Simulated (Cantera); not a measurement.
**Thermodynamics of hydrogen reduction and annealing atmospheres, feed FeS2 + H2 + N2**

A closed system holds: 1 mol FeS2, a varied amount of H2, 70 mol N2, at 10.0 Torr.

These are equilibrium values from Cantera (NASA tables, ideal gas, pure condensed phases), not measurements of a reactor. Candidate condensed phases: Fe, FeS, FeS2, S; 16 gas species. Metal and sulfide melt together well below either melting point, which pure phases cannot show. Mutual solubility and eutectic melting of coexisting phases are not modelled. FeS: taken at fixed stoichiometry. The numbers say what is thermodynamically allowed, not how fast it happens.

Q: Map the stable condensed phases over T = 627, 677, 727, 777, 827, 877, 927, 977, 1027, 1077, 1127, 1177 °C and n(H2) in mol = 270, 470, 660, 860, 1100, 1300, 1400, 1600, 1800, 2000, 2200.

A: 
```
T in °C \ n(H2) in mol
          270  470  660  860 1100 1300 1400 1600 1800 2000 2200
   1177     A    A    A    A    A    A    A    A    A    A    A
   1127     A    A    A    A    A    A    A    A    A    A    A
   1077     A    A    A    A    A    A    A    A    A    A    A
   1027     B    A    A    A    A    A    A    A    A    A    A
    977     B    A    A    A    A    A    A    A    A    A    A
    927     B    B    A    A    A    A    A    A    A    A    A
    877     C    B    A    A    A    A    A    A    A    A    A
    827     C    B    B    B    A    A    A    A    A    A    A
    777     C    C    B    B    B    A    A    A    A    A    A
    727     C    C    C    C    B    B    B    B    B    A    A
    677     C    C    C    C    C    C    B    B    B    B    B
    627     C    C    C    C    C    C    C    C    C    C    B
```
A: Fe; B: Fe + FeS; C: FeS.
